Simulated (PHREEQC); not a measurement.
Part of a PHREEQC output (ion-association model, wateq4f.dat) (species under 1e-09 mol/kgw left out):

```
Initial solution 1.

-----------------------------Solution composition------------------------------

	Elements           Molality       Moles

	Cl                1.102e+00   1.102e+00
	Cu(2)             1.100e-03   1.100e-03
	Mn(2)             7.500e-02   7.500e-02
	Na                1.100e+00   1.100e+00
	S(6)              7.500e-02   7.500e-02

----------------------------Description of solution----------------------------

                                       pH  =   5.757      Charge balance
                                       pe  =   4.000
                        Activity of water  =   0.961
                 Ionic strength (mol/kgw)  =   1.242e+00
                       Mass of water (kg)  =   1.000e+00
                 Total alkalinity (eq/kg)  =   1.165e-12
                       Temperature (°C)  =  52.00
                  Electrical balance (eq)  =   1.460e-12
 Percent error, 100*(Cat-|An|)/(Cat+|An|)  =   0.00
                               Iterations  =   8
                                  Total H  = 1.110124e+02
                                  Total O  = 5.580622e+01

----------------------------Distribution of species----------------------------

                                               Log       Log       Log    mole V
   Species          Molality    Activity  Molality  Activity     Gamma  cm³/mol

   H+              2.402e-06   1.749e-06    -5.619    -5.757    -0.138      0.00
   OH-             5.967e-08   3.277e-08    -7.224    -7.484    -0.260     (0)
   H2O             5.551e+01   9.613e-01     1.744    -0.017     0.000     18.25
Cl            1.102e+00
   Cl-             1.064e+00   6.101e-01     0.027    -0.215    -0.242     (0)
   MnCl+           2.694e-02   1.663e-02    -1.570    -1.779    -0.209     (0)
   MnCl2           3.327e-03   4.429e-03    -2.478    -2.354     0.124     (0)
   MnCl3-          1.206e-03   7.442e-04    -2.919    -3.128    -0.209     (0)
   CuCl+           5.935e-04   3.409e-04    -3.227    -3.467    -0.241     (0)
   CuCl2           1.097e-04   1.460e-04    -3.960    -3.836     0.124     (0)
   CuCl3-          8.531e-07   4.900e-07    -6.069    -6.310    -0.241     (0)
   CuCl4-2         1.830e-08   2.658e-09    -7.737    -8.575    -0.838     (0)
Cu(2)         1.100e-03
   CuCl+           5.935e-04   3.409e-04    -3.227    -3.467    -0.241     (0)
   Cu+2            3.406e-04   6.176e-05    -3.468    -4.209    -0.742     (0)
   CuCl2           1.097e-04   1.460e-04    -3.960    -3.836     0.124     (0)
   CuSO4           5.199e-05   6.920e-05    -4.284    -4.160     0.124     (0)
   Cu2(OH)2+2      1.264e-06   5.891e-07    -5.898    -6.230    -0.331     (0)
   CuCl3-          8.531e-07   4.900e-07    -6.069    -6.310    -0.241     (0)
   CuOH+           5.910e-07   3.395e-07    -6.228    -6.469    -0.241     (0)
   Cu(OH)2         2.929e-07   3.899e-07    -6.533    -6.409     0.124     (0)
   CuCl4-2         1.830e-08   2.658e-09    -7.737    -8.575    -0.838     (0)
Mn(2)         7.500e-02
   Mn+2            3.690e-02   6.690e-03    -1.433    -2.175    -0.742     (0)
   MnCl+           2.694e-02   1.663e-02    -1.570    -1.779    -0.209     (0)
   MnSO4           6.630e-03   8.826e-03    -2.178    -2.054     0.124     (0)
   MnCl2           3.327e-03   4.429e-03    -2.478    -2.354     0.124     (0)
   MnCl3-          1.206e-03   7.442e-04    -2.919    -3.128    -0.209     (0)
   MnOH+           1.152e-06   7.113e-07    -5.938    -6.148    -0.209     (0)
Na            1.100e+00
   Na+             1.067e+00   7.598e-01     0.028    -0.119    -0.148     (0)
   NaSO4-          3.260e-02   2.061e-02    -1.487    -1.686    -0.199     (0)
S(6)          7.500e-02
   SO4-2           3.572e-02   4.626e-03    -1.447    -2.335    -0.888     (0)
   NaSO4-          3.260e-02   2.061e-02    -1.487    -1.686    -0.199     (0)
   MnSO4           6.630e-03   8.826e-03    -2.178    -2.054     0.124     (0)
   CuSO4           5.199e-05   6.920e-05    -4.284    -4.160     0.124     (0)
   HSO4-           2.514e-06   1.501e-06    -5.600    -5.824    -0.224     (0)

------------------------------Saturation indices-------------------------------

  Phase               SI** log IAP   log K(325 K,   1 atm)

  Antlerite        -0.29      8.00    8.29  Cu3(OH)4SO4
  Atacamite         2.38      8.59    6.20  Cu2(OH)3Cl
  Birnessite      -14.78     28.82   43.60  MnO2
  Brochantite      -0.07     15.27   15.34  Cu4(OH)6SO4
  Chalcanthite     -4.08     -6.63   -2.55  CuSO4:5H2O
  Cu(OH)2          -0.44      7.27    7.71  Cu(OH)2
  CuOCuSO4         -8.62      0.74    9.36  CuO:CuSO4
  CuSO4            -8.45     -6.54    1.91  CuSO4
  H2(g)           -19.51    -22.77   -3.26  H2
  H2O(g)           -0.89     -0.02    0.87  H2O
  Halite           -1.97     -0.33    1.64  NaCl
  Hausmannite      -7.44     47.47   54.90  Mn3O4
  Langite           0.87     15.25   14.38  Cu4(OH)6SO4:H2O
  Manganite        -6.28     19.06   25.34  MnOOH
  Melanothallite   -7.62     -4.64    2.98  CuCl2
  Mirabilite       -2.79     -2.74    0.04  Na2SO4:10H2O
  MnCl2:4H2O       -6.44     -2.67    3.77  MnCl2:4H2O
  MnSO4            -6.24     -4.51    1.73  MnSO4
  Nsutite         -13.74     28.82   42.56  MnO2
  O2(g)           -35.84    -38.88   -3.04  O2
  Pyrochroite      -5.89      9.31   15.20  Mn(OH)2
  Pyrolusite       -8.60     28.82   37.42  MnO2
  Tenorite          0.60      7.29    6.69  CuO
  Thenardite       -2.36     -2.57   -0.21  Na2SO4

**For a gas, SI = log10(fugacity). Fugacity = pressure * phi / 1 atm.
  For ideal gases, phi = 1.
```

Question: What share of the S does its main species hold, and what mean charge does dissolved S carry?

Answer: SO4-2 holds 48 % of the S; over all its species the charge per S is -1.39.

This is a speciation only: nothing precipitates in the calculation. Saturation is exceeded, for instance for Atacamite, Tenorite (slow to form); the values hold only as long as no solid forms. The ionic strength is past about 0.7 mol/kgw, beyond the range of this activity model, so the values are rough. Species that the database lacks are ignored. Away from 25 °C the constants follow the database's enthalpies or fits; those with neither stay at their 25 °C values. Rows of some solids may be left out of the saturation table. The pe isn't typed and stays at its default of 4, so the indices of metals, sulfur and redox gases mean little. Solids whose constants lack an enthalpy keep their 25 °C log K in the table.
